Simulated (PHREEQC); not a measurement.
Part of a PHREEQC output (ion-association model, wateq4f.dat) (species under 1e-09 mol/kgw left out):

```
Initial solution 1.

-----------------------------Solution composition------------------------------

	Elements           Molality       Moles

	Al                2.800e-04   2.800e-04
	Cl                1.000e-01   1.000e-01
	Fe(3)             1.820e-02   1.820e-02
	S(6)              2.772e-02   2.772e-02

----------------------------Description of solution----------------------------

                                       pH  =   1.157      Charge balance
                                       pe  =   4.000
                        Activity of water  =   0.996
                 Ionic strength (mol/kgw)  =   1.359e-01
                       Mass of water (kg)  =   1.000e+00
                 Total alkalinity (eq/kg)  =  -1.364e-01
                       Temperature (°C)  =  20.00
                  Electrical balance (eq)  =   3.643e-17
 Percent error, 100*(Cat-|An|)/(Cat+|An|)  =   0.00
                               Iterations  =  15
                                  Total H  = 1.111126e+02
                                  Total O  = 5.561720e+01

----------------------------Distribution of species----------------------------

                                               Log       Log       Log    mole V
   Species          Molality    Activity  Molality  Activity     Gamma  cm³/mol

   H+              8.549e-02   6.960e-02    -1.068    -1.157    -0.089      0.00
   H2O             5.551e+01   9.963e-01     1.744    -0.002     0.000     18.05
Al            2.800e-04
   Al+3            1.475e-04   2.317e-05    -3.831    -4.635    -0.804     (0)
   AlSO4+          1.255e-04   9.502e-05    -3.901    -4.022    -0.121     (0)
   Al(SO4)2-       5.369e-06   4.066e-06    -5.270    -5.391    -0.121     (0)
   AlHSO4+2        1.632e-06   5.629e-07    -5.787    -6.250    -0.462     (0)
   AlOH+2          6.704e-09   2.372e-09    -8.174    -8.625    -0.451     (0)
Cl            1.000e-01
   Cl-             9.659e-02   7.177e-02    -1.015    -1.144    -0.129     (0)
   FeCl+2          2.543e-03   8.719e-04    -2.595    -3.060    -0.465     (0)
   FeCl2+          4.286e-04   3.284e-04    -3.368    -3.484    -0.116     (0)
   FeCl3           2.285e-06   2.357e-06    -5.641    -5.628     0.014     (0)
Fe(3)         1.820e-02
   FeSO4+          8.383e-03   6.414e-03    -2.077    -2.193    -0.116     (0)
   FeHSO4+2        3.487e-03   1.202e-03    -2.458    -2.920    -0.462     (0)
   Fe+3            3.009e-03   4.726e-04    -2.522    -3.325    -0.804     (0)
   FeCl+2          2.543e-03   8.719e-04    -2.595    -3.060    -0.465     (0)
   FeCl2+          4.286e-04   3.284e-04    -3.368    -3.484    -0.116     (0)
   Fe(SO4)2-       2.487e-04   1.906e-04    -3.604    -3.720    -0.116     (0)
   FeOH+2          9.445e-05   3.238e-05    -4.025    -4.490    -0.465     (0)
   Fe2(OH)2+4      2.463e-06   3.482e-08    -5.609    -7.458    -1.850     (0)
   FeCl3           2.285e-06   2.357e-06    -5.641    -5.628     0.014     (0)
   Fe(OH)2+        1.641e-07   1.266e-07    -6.785    -6.898    -0.113     (0)
   Fe3(OH)4+5      1.143e-09   1.472e-12    -8.942   -11.832    -2.890     (0)
S(6)          2.772e-02
   HSO4-           1.112e-02   8.424e-03    -1.954    -2.075    -0.121     (0)
   FeSO4+          8.383e-03   6.414e-03    -2.077    -2.193    -0.116     (0)
   SO4-2           4.091e-03   1.385e-03    -2.388    -2.858    -0.470     (0)
   FeHSO4+2        3.487e-03   1.202e-03    -2.458    -2.920    -0.462     (0)
   Fe(SO4)2-       2.487e-04   1.906e-04    -3.604    -3.720    -0.116     (0)
   AlSO4+          1.255e-04   9.502e-05    -3.901    -4.022    -0.121     (0)
   Al(SO4)2-       5.369e-06   4.066e-06    -5.270    -5.391    -0.121     (0)
   AlHSO4+2        1.632e-06   5.629e-07    -5.787    -6.250    -0.462     (0)

------------------------------Saturation indices-------------------------------

  Phase               SI** log IAP   log K(293 K,   1 atm)

  Al(OH)3(a)      -12.30     -1.17   11.13  Al(OH)3
  Basaluminite    -32.54     -9.84   22.70  Al4(OH)10SO4
  Boehmite        -10.10     -1.17    8.94  AlOOH
  Diaspore         -8.35     -1.17    7.19  AlOOH
  Fe(OH)2.7Cl.3     2.49     -0.55   -3.04  Fe(OH)2.7Cl0.3
  Fe(OH)3(a)       -4.75      0.14    4.89  Fe(OH)3
  Gibbsite         -9.56     -1.17    8.40  Al(OH)3
  Goethite          0.96      0.14   -0.82  FeOOH
  H2(g)           -10.31    -13.44   -3.13  H2
  H2O(g)           -1.64     -0.00    1.64  H2O
  Hematite          3.91      0.29   -3.62  Fe2O3
  JarositeH        -5.22     -9.92   -4.70  (H3O)Fe3(SO4)2(OH)6
  Jurbanite        -3.11     -6.34   -3.23  AlOHSO4
  Maghemite        -6.10      0.29    6.39  Fe2O3
  O2(g)           -64.28    -67.14   -2.85  O2

**For a gas, SI = log10(fugacity). Fugacity = pressure * phi / 1 atm.
  For ideal gases, phi = 1.
```

### Question
What share of the S does its main species hold, and what mean charge does dissolved S carry?

### Answer
HSO4- holds 40 % of the S; over all its species the charge per S is -0.15.

This is a speciation only: nothing precipitates in the calculation. Examples of supersaturated solids here: Hematite (slow to form), Goethite (slow to form). Others may be too. Rows of some solids may be left out of the saturation table. The pe isn't typed and stays at its default of 4, so the indices of metals, sulfur and redox gases mean little.
